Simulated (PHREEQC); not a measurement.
A made-up water analysis in mg/L, 20 °C, pH 1.82, pe 10.5:

```csv
constituent,mg/L
Na,79.8
K,41.1
Ca,168
Mg,56.8
Cl,97.3
S(6) as SO4,2080
Zn,0.53
Cu(2),0.292
Mn(2),0.31
B,2.26
```

Valence states are taken as typed.

Equilibrium calculation in PHREEQC: ion-association model, wateq4f.dat.

**Question.** Give the saturation index SI = log(IAP/K) of Gypsum (CaSO4:2H2O), Goslarite (ZnSO4:7H2O), Chalcanthite (CuSO4:5H2O), Epsomite (MgSO4:7H2O), before anything precipitates. Which could form?

**Answer.** Gypsum -0.58; Goslarite -5.90; Chalcanthite -5.45; Epsomite -3.23. All of them are undersaturated. (pH 1.82.)
